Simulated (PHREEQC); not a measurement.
Part of a PHREEQC output (ion-association model, phreeqc.dat) (species under 1e-09 mol/kgw left out):

```
Initial solution 1.

-----------------------------Solution composition------------------------------

	Elements           Molality       Moles

	B                 4.300e-04   4.300e-04
	K                 9.800e-03   9.800e-03
	N(5)              2.300e-03   2.300e-03
	S(6)              4.900e-03   4.900e-03

----------------------------Description of solution----------------------------

                                       pH  =   2.776      Charge balance
                                       pe  =   4.000
    Specific Conductance (µS/cm,  20°C)  = 1782
                        Density (g/cm³)  =   0.99897
                               Volume (L)  =   1.00205
                        Activity of water  =   1.000
                 Ionic strength (mol/kgw)  =   1.580e-02
                       Mass of water (kg)  =   1.000e+00
                 Total alkalinity (eq/kg)  =  -2.300e-03
                       Temperature (°C)  =  20.00
                  Electrical balance (eq)  =   1.893e-12
 Percent error, 100*(Cat-|An|)/(Cat+|An|)  =   0.00
                               Iterations  =   6
                                  Total H  = 1.110160e+02
                                  Total O  = 5.553401e+01

----------------------------Distribution of species----------------------------

                                               Log       Log       Log    mole V
   Species          Molality    Activity  Molality  Activity     Gamma  cm³/mol

   H+              1.862e-03   1.674e-03    -2.730    -2.776    -0.046      0.00
   H2O             5.551e+01   9.997e-01     1.744    -0.000     0.000     18.05
B             4.300e-04
   H3BO3           4.300e-04   4.316e-04    -3.367    -3.365     0.002     38.83
K             9.800e-03
   K+              9.638e-03   8.485e-03    -2.016    -2.071    -0.055      8.91
   KSO4-           1.625e-04   1.441e-04    -3.789    -3.841    -0.052     34.05
N(5)          2.300e-03
   NO3-            2.300e-03   2.019e-03    -2.638    -2.695    -0.057     29.06
S(6)          4.900e-03
   SO4-2           4.300e-03   2.642e-03    -2.367    -2.578    -0.211     14.14
   HSO4-           4.376e-04   3.864e-04    -3.359    -3.413    -0.054     39.99
   KSO4-           1.625e-04   1.441e-04    -3.789    -3.841    -0.052     34.05

------------------------------Saturation indices-------------------------------

  Phase               SI** log IAP   log K(293 K,   1 atm)

  H2(g)           -13.59    -16.68   -3.09  H2
  H2O(g)           -1.63     -0.00    1.63  H2O
  O2(g)           -57.81    -60.66   -2.85  O2

**For a gas, SI = log10(fugacity). Fugacity = pressure * phi / 1 atm.
  For ideal gases, phi = 1.
```

Q: What share of the S does its main species hold, and what mean charge does dissolved S carry?

A: SO4-2 holds 88 % of the S; over all its species the charge per S is -1.88.

This is a speciation only: nothing precipitates in the calculation. Complexes and solids missing from the database can't appear. Rows of some solids may be left out of the saturation table. The pe isn't typed and stays at its default of 4, so the indices of metals, sulfur and redox gases mean little.
